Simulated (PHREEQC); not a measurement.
Predominance of Cu at 40 °C: total Cu 2e-05 mol/kgw, in an inert sodium salt; pH is set by adding NaOH or an inert acid, and the ionic strength runs from 0.0011 to 0.40 mol/kgw over the map. No CO2 enters from the air. The second axis is log10 of total C(4) in mol/kgw; Cu is present as Cu(2), under 0.21 atm of O2. The run lets Tenorite, Malachite precipitate or redissolve, and no other solid.  Each point names the form that holds most of the Cu.

All values are PHREEQC results (ion-association model, wateq4f.dat), not measurements.

Which form predominates at each of these points? (1) pH 7.62, log total C(4) -1; (2) pH 3.25, log total C(4) -6.5; (3) pH 5.12, log total C(4) -6; (4) pH 8.25, log total C(4) -5; (5) pH 8.25, log total C(4) -3.5; (6) pH 7, log total C(4) -1.5.

(1) Malachite (solid); (2) Cu+2; (3) Cu+2; (4) Tenorite (solid); (5) Tenorite (solid); (6) Malachite (solid).

Phases and species missing from the database can't appear, and slow reactions may keep a real system off this map. At this temperature some constants are extrapolated from 25 °C, and those without enthalpy data are left unchanged.
